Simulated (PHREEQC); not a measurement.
PHREEQC input (ion-association model, phreeqc.dat):

```
SOLUTION 1
  temp 25
  units mol/kgw
  pH 7 charge
  Br 0.64
  Na 0.64
  S(-2) 6.4e-06
  C(4) 1 CO2(g) -3.4
END
```

Output (species under 1e-12 mol/kgw left out):

```
Initial solution 1.

-----------------------------Solution composition------------------------------

	Elements           Molality       Moles

	Br                6.400e-01   6.400e-01
	C(4)              1.511e-05   1.511e-05  Equilibrium with CO2(g)
	Na                6.400e-01   6.400e-01
	S(-2)             6.400e-06   6.400e-06

----------------------------Description of solution----------------------------

                                       pH  =   5.534      Charge balance
                                       pe  =   4.000
    Specific Conductance (µS/cm,  25°C)  = 54985
                        Density (g/cm³)  =   1.04622
                               Volume (L)  =   1.01877
                        Activity of water  =   0.978
                 Ionic strength (mol/kgw)  =   6.400e-01
                       Mass of water (kg)  =   1.000e+00
                 Total alkalinity (eq/kg)  =   2.255e-17
                       Total CO2 (mol/kg)  =   1.511e-05
                       Temperature (°C)  =  25.00
                  Electrical balance (eq)  =  -4.102e-17
 Percent error, 100*(Cat-|An|)/(Cat+|An|)  =  -0.00
                               Iterations  =  17
                                  Total H  = 1.110125e+02
                                  Total O  = 5.550625e+01

----------------------------Distribution of species----------------------------

                                               Log       Log       Log    mole V
   Species          Molality    Activity  Molality  Activity     Gamma  cm³/mol

   H+              3.867e-06   2.925e-06    -5.413    -5.534    -0.121      0.00
   OH-             5.522e-09   3.385e-09    -8.258    -8.470    -0.213     -2.69
   H2O             5.551e+01   9.782e-01     1.744    -0.010     0.000     18.07
Br            6.400e-01
   Br-             6.400e-01   3.785e-01    -0.194    -0.422    -0.228     25.22
C(4)          1.511e-05
   CO2             1.169e-05   1.355e-05    -4.932    -4.868     0.064     34.43
   HCO3-           2.971e-06   2.015e-06    -5.527    -5.696    -0.169     26.88
   NaHCO3          4.488e-07   5.200e-07    -6.348    -6.284     0.064      1.80
   NaCO3-          3.714e-10   2.761e-10    -9.430    -9.559    -0.129      2.70
   CO3-2           1.527e-10   3.231e-11    -9.816   -10.491    -0.675     -2.07
   (CO2)2          2.907e-12   3.368e-12   -11.537   -11.473     0.064     68.87
Na            6.400e-01
   Na+             6.400e-01   4.589e-01    -0.194    -0.338    -0.144     -0.53
   NaHCO3          4.488e-07   5.200e-07    -6.348    -6.284     0.064      1.80
   NaCO3-          3.714e-10   2.761e-10    -9.430    -9.559    -0.129      2.70
S(-2)         6.400e-06
   H2S             5.960e-06   6.906e-06    -5.225    -5.161     0.064     37.16
   HS-             4.405e-07   2.700e-07    -6.356    -6.569    -0.213     21.33

------------------------------Saturation indices-------------------------------

  Phase               SI** log IAP   log K(298 K,   1 atm)

  CO2(g)           -3.40     -4.87   -1.47  CO2	 Pressure   0.0 atm, phi 1.000
  H2(g)           -19.12    -22.22   -3.10  H2
  H2O(g)           -1.51     -0.01    1.50  H2O
  H2S(g)           -4.11    -12.10   -7.99  H2S
  O2(g)           -45.07    -47.96   -2.89  O2
  Sulfur            9.02     13.91    4.88  S

**For a gas, SI = log10(fugacity). Fugacity = pressure * phi / 1 atm.
  For ideal gases, phi = 1.
```

Precipitation was switched off in this run. Species that the database lacks are ignored. Rows of some solids may be left out of the saturation table. The pe isn't typed and stays at its default of 4, so the indices of metals, sulfur and redox gases mean little.
